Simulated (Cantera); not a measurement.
Reactions in the system Cr-H-N-O

Cantera with NASA thermochemical tables; ideal gases at 1 bar, condensed phases pure. Values are per mole of reaction as written; species without (g) are pure solids or liquids, kept so even where they would boil at 1 bar.

Cr₂O₃ + 3 H₂(g) + 2 CrN → 2 Cr₂N + 3 H₂O(g)

```json
[
 {"T (K)": "1073", "ΔH° (kJ)": "364.6", "ΔS° (J/K)": "96.3", "ΔG° (kJ)": "261.3", "log10 K": "-12.72"},
 {"T (K)": "1098", "ΔH° (kJ)": "364.3", "ΔS° (J/K)": "96.0", "ΔG° (kJ)": "258.9", "log10 K": "-12.32"},
 {"T (K)": "1123", "ΔH° (kJ)": "364.0", "ΔS° (J/K)": "95.7", "ΔG° (kJ)": "256.5", "log10 K": "-11.93"},
 {"T (K)": "1148", "ΔH° (kJ)": "363.7", "ΔS° (J/K)": "95.5", "ΔG° (kJ)": "254.1", "log10 K": "-11.56"},
 {"T (K)": "1173", "ΔH° (kJ)": "363.5", "ΔS° (J/K)": "95.3", "ΔG° (kJ)": "251.7", "log10 K": "-11.21"},
 {"T (K)": "1198", "ΔH° (kJ)": "363.3", "ΔS° (J/K)": "95.1", "ΔG° (kJ)": "249.3", "log10 K": "-10.87"},
 {"T (K)": "1223", "ΔH° (kJ)": "363.1", "ΔS° (J/K)": "95.0", "ΔG° (kJ)": "247.0", "log10 K": "-10.55"},
 {"T (K)": "1248", "ΔH° (kJ)": "363.0", "ΔS° (J/K)": "94.8", "ΔG° (kJ)": "244.6", "log10 K": "-10.24"},
 {"T (K)": "1273", "ΔH° (kJ)": "362.9", "ΔS° (J/K)": "94.8", "ΔG° (kJ)": "242.2", "log10 K": "-9.94"},
 {"T (K)": "1298", "ΔH° (kJ)": "362.8", "ΔS° (J/K)": "94.7", "ΔG° (kJ)": "239.9", "log10 K": "-9.65"}
]
```
